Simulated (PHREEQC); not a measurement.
Part of a PHREEQC output (ion-association model, wateq4f.dat) (species under 1e-09 mol/kgw left out):

```
Initial solution 1.

-----------------------------Solution composition------------------------------

	Elements           Molality       Moles

	C(4)              7.600e-02   7.600e-02
	Na                7.600e-02   7.600e-02

----------------------------Description of solution----------------------------

                                       pH  =   8.051      Charge balance
                                       pe  =   4.000
                        Activity of water  =   0.997
                 Ionic strength (mol/kgw)  =   7.442e-02
                       Mass of water (kg)  =   1.000e+00
                 Total alkalinity (eq/kg)  =   7.600e-02
                       Total CO2 (mol/kg)  =   7.600e-02
                       Temperature (°C)  =  25.00
                  Electrical balance (eq)  =  -1.237e-12
 Percent error, 100*(Cat-|An|)/(Cat+|An|)  =  -0.00
                               Iterations  =   6
                                  Total H  = 1.110862e+02
                                  Total O  = 5.573308e+01

----------------------------Distribution of species----------------------------

                                               Log       Log       Log    mole V
   Species          Molality    Activity  Molality  Activity     Gamma  cm³/mol

   OH-             1.433e-06   1.122e-06    -5.844    -5.950    -0.106     (0)
   H+              1.062e-08   8.896e-09    -7.974    -8.051    -0.077      0.00
   H2O             5.551e+01   9.975e-01     1.744    -0.001     0.000     18.07
C(4)          7.600e-02
   HCO3-           7.183e-02   5.788e-02    -1.144    -1.237    -0.094     (0)
   NaHCO3          1.887e-03   1.919e-03    -2.724    -2.717     0.007     (0)
   CO2             1.141e-03   1.161e-03    -2.943    -2.935     0.007     (0)
   CO3-2           7.237e-04   3.052e-04    -3.140    -3.515    -0.375     (0)
   NaCO3-          4.158e-04   3.351e-04    -3.381    -3.475    -0.094     (0)
Na            7.600e-02
   Na+             7.370e-02   5.897e-02    -1.133    -1.229    -0.097     (0)
   NaHCO3          1.887e-03   1.919e-03    -2.724    -2.717     0.007     (0)
   NaCO3-          4.158e-04   3.351e-04    -3.381    -3.475    -0.094     (0)

------------------------------Saturation indices-------------------------------

  Phase               SI** log IAP   log K(298 K,   1 atm)

  CO2(g)           -1.47     -2.94   -1.47  CO2
  H2(g)           -24.10    -27.25   -3.15  H2
  H2O(g)           -1.51     -0.00    1.51  H2O
  Nahcolite        -1.92     -2.47   -0.55  NaHCO3
  Natron           -4.67     -5.99   -1.31  Na2CO3:10H2O
  O2(g)           -34.99    -37.88   -2.89  O2
  Thermonatrite    -6.10     -5.98    0.12  Na2CO3:H2O
  Trona            -7.65     -8.44   -0.80  NaHCO3:Na2CO3:2H2O

**For a gas, SI = log10(fugacity). Fugacity = pressure * phi / 1 atm.
  For ideal gases, phi = 1.
```

Problem. What share of the Na does its main species hold, and what mean charge does dissolved Na carry?

Solution. Na+ holds 97 % of the Na; over all its species the charge per Na is 0.96.

No solid was allowed to form. Rows of some solids may be left out of the saturation table. The pe isn't typed and stays at its default of 4, so the indices of metals, sulfur and redox gases mean little.
